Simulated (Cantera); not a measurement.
Gas-phase reforming

A perfectly stirred reactor is fed with 32.3 % CH₄, 67.7 % CO₂, at 1.01 bar; it is held at 1875 K, and followed from long to short residence time.

Cantera simulation using GRI-Mech 3.0 (53 species, 325 reactions); the numbers are that mechanism's predictions, not measurements.

| τ (s) | x CH₄ | x CO₂ | x H₂O₂ | x O₂ | x C₂H₂ | x CH₂CO | x CH₂O |
|---|---|---|---|---|---|---|---|
| 1.0 | 0.00421 | 0.0811 | 1.10e-11 | 3.63e-9 | 0.00326 | 4.72e-6 | 1.14e-6 |
| 0.41 | 0.00701 | 0.0899 | 1.30e-11 | 3.86e-9 | 0.00856 | 1.13e-5 | 2.19e-6 |
| 0.16 | 0.0112 | 0.108 | 1.70e-11 | 4.26e-9 | 0.0193 | 2.61e-5 | 4.52e-6 |
| 0.063 | 0.0169 | 0.138 | 2.35e-11 | 4.87e-9 | 0.0354 | 5.29e-5 | 9.67e-6 |
| 0.025 | 0.0254 | 0.184 | 3.04e-11 | 5.48e-9 | 0.0545 | 9.10e-5 | 2.04e-5 |
| 0.0097 | 0.0411 | 0.254 | 3.09e-11 | 5.30e-9 | 0.0716 | 0.000123 | 3.97e-5 |
| 0.0038 | 0.0716 | 0.352 | 2.04e-11 | 3.67e-9 | 0.0765 | 0.000112 | 6.24e-5 |
| 0.0015 | 0.122 | 0.466 | 8.70e-12 | 1.77e-9 | 0.0641 | 6.59e-5 | 8.37e-5 |
| 0.00059 | 0.183 | 0.565 | 2.96e-12 | 6.58e-10 | 0.0411 | 2.65e-5 | 0.000108 |
| 0.00023 | 0.242 | 0.629 | <1e-12 | 1.88e-10 | 0.0178 | 6.46e-6 | 0.000128 |
x: mole fraction; the columns are a selection and need not sum to one.
